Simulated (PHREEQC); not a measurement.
Na2CO3 is added in steps, without added water, to 1 kg of water holding 2.8 mmol/kgw CdCl2, 7.4 mmol/kgw NaCl and 3.1 mmol/kgw MnSO4, at 20 °C. The system is closed to oxygen. The system is closed to CO2. Only these solids could form: Rhodochrosite, Pyrochroite, Cd(OH)2, Otavite, CdOHCl, Halite, Mirabilite, Nahcolite, Natron.

Base run: PHREEQC, ion-association model, wateq4f.dat. Each further column changes one thing. The table gives pH.

```json
[
 {"Na2CO3 added (mol)": "0", "base": "6.25", "temperature from 20 to 60 °C": "5.92", "NaCl from 0.0074 to 0.0037 mol/kgw": "6.28", "CdCl2 left out": "6.76", "no solid may form": "6.25"},
 {"Na2CO3 added (mol)": "0.000775", "base": "7.13", "temperature from 20 to 60 °C": "6.70", "NaCl from 0.0074 to 0.0037 mol/kgw": "7.13", "CdCl2 left out": "7.91", "no solid may form": "8.83"},
 {"Na2CO3 added (mol)": "0.00155", "base": "7.31", "temperature from 20 to 60 °C": "6.84", "NaCl from 0.0074 to 0.0037 mol/kgw": "7.30", "CdCl2 left out": "8.05", "no solid may form": "9.06"},
 {"Na2CO3 added (mol)": "0.002325", "base": "7.61", "temperature from 20 to 60 °C": "7.02", "NaCl from 0.0074 to 0.0037 mol/kgw": "7.63", "CdCl2 left out": "8.28", "no solid may form": "9.24"},
 {"Na2CO3 added (mol)": "0.0031", "base": "7.70", "temperature from 20 to 60 °C": "7.11", "NaCl from 0.0074 to 0.0037 mol/kgw": "7.72", "CdCl2 left out": "9.26", "no solid may form": "9.41"},
 {"Na2CO3 added (mol)": "0.003875", "base": "7.83", "temperature from 20 to 60 °C": "7.23", "NaCl from 0.0074 to 0.0037 mol/kgw": "7.84", "CdCl2 left out": "10.50", "no solid may form": "9.57"},
 {"Na2CO3 added (mol)": "0.00465", "base": "8.01", "temperature from 20 to 60 °C": "7.40", "NaCl from 0.0074 to 0.0037 mol/kgw": "8.02", "CdCl2 left out": "10.67", "no solid may form": "9.73"},
 {"Na2CO3 added (mol)": "0.005425", "base": "8.36", "temperature from 20 to 60 °C": "7.72", "NaCl from 0.0074 to 0.0037 mol/kgw": "8.37", "CdCl2 left out": "10.76", "no solid may form": "9.86"},
 {"Na2CO3 added (mol)": "0.0062", "base": "10.23", "temperature from 20 to 60 °C": "9.29", "NaCl from 0.0074 to 0.0037 mol/kgw": "10.24", "CdCl2 left out": "10.82", "no solid may form": "9.96"}
]
```

 At this temperature some constants are extrapolated from 25 °C, and those without enthalpy data are left unchanged. In at least one series the solution becomes supersaturated in solids that the run did not let form, among them Rhodochrosite, Pyrochroite, Cd(OH)2, Otavite, CdOHCl. The database's cadmium carbonate complexes are estimates of doubtful size. Solids allowed in the column 'CdCl2 left out': Rhodochrosite, Pyrochroite, Halite, Mirabilite, Nahcolite, Natron.
